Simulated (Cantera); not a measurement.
Charge: 1 mol SiO2, a varied amount of CO, 7.1 mol H2, held at 0.0100 bar.

Points: T (K) = 1000, 1150, 1300, 1450, 1600, 1750, 1900, 2050, 2200; n(CO) (mol) = 1.8, 2.7, 4, 6, 8.9, 13, 20.

Cantera's Mixture.equilibrate('TP', solver="vcs", rtol=1e-11, max_steps=5000) on the NASA tables stopped like this:

```
ERROR: FAILURE its = 5001!

*******************************************************************************
CanteraError thrown by MultiPhase::equilibrate:
VCS solver failed. Return code: -1
*******************************************************************************
```

Task: What got this run through?

Result: Several could match; the one computed here: The failure is numerical, not chemical. The same input converged with solver="gibbs", rtol=1e-10, max_steps=50000, and the result passed a check of the equilibrium conditions:
```
   1000        1.8  C(gr) + SiO2(hqz)
   1000        2.7  C(gr) + SiO2(hqz)
   1000          4  C(gr) + SiO2(hqz)
   1000          6  C(gr) + SiO2(hqz)
   1000        8.9  C(gr) + SiO2(hqz)
   1000         13  C(gr) + SiO2(hqz)
   1000         20  C(gr) + SiO2(hqz)
   1150        1.8  SiO2(hqz)
   1150        2.7  C(gr) + SiO2(hqz)
   1150          4  C(gr) + SiO2(hqz)
   1150          6  C(gr) + SiO2(hqz)
   1150        8.9  C(gr) + SiO2(hqz)
   1150         13  C(gr) + SiO2(hqz)
   1150         20  C(gr) + SiO2(hqz)
   1300        1.8  SiO2(hqz)
   1300        2.7  SiO2(hqz)
   1300          4  SiO2(hqz)
   1300          6  C(gr) + SiO2(hqz)
   1300        8.9  C(gr) + SiO2(hqz)
   1300         13  C(gr) + SiO2(hqz)
   1300         20  C(gr) + SiO2(hqz)
   1450        1.8  SiO2(hqz)
   1450        2.7  SiO2(hqz)
   1450          4  SiO2(hqz)
   1450          6  SiO2(hqz)
   1450        8.9  SiO2(hqz)
   1450         13  SiO2(hqz)
   1450         20  SiO2(hqz)
   1600        1.8  SiO2(hqz)
   1600        2.7  SiO2(hqz)
   1600          4  SiO2(hqz)
   1600          6  SiO2(hqz)
   1600        8.9  SiO2(hqz)
   1600         13  SiO2(hqz)
   1600         20  SiO2(hqz)
   1750        1.8  SiO2(L)
   1750        2.7  SiO2(L)
   1750          4  SiO2(L)
   1750          6  SiO2(L)
   1750        8.9  SiO2(L)
   1750         13  SiO2(L)
   1750         20  SiO2(L)
   1900        1.8  SiO2(L)
   1900        2.7  SiO2(L)
   1900          4  SiO2(L)
   1900          6  SiO2(L)
   1900        8.9  SiO2(L)
   1900         13  SiO2(L)
   1900         20  SiO2(L)
   2050        1.8  SiO2(L)
   2050        2.7  gas only
   2050          4  gas only
   2050          6  gas only
   2050        8.9  gas only
   2050         13  gas only
   2050         20  gas only
   2200        1.8  gas only
   2200        2.7  gas only
   2200          4  gas only
   2200          6  gas only
   2200        8.9  gas only
   2200         13  gas only
   2200         20  gas only
```

The gas is ideal and each condensed phase is pure. The tables hold silica as quartz up to 1696 K and as liquid above; real silica turns to tridymite and cristobalite and melts near 1996 K.
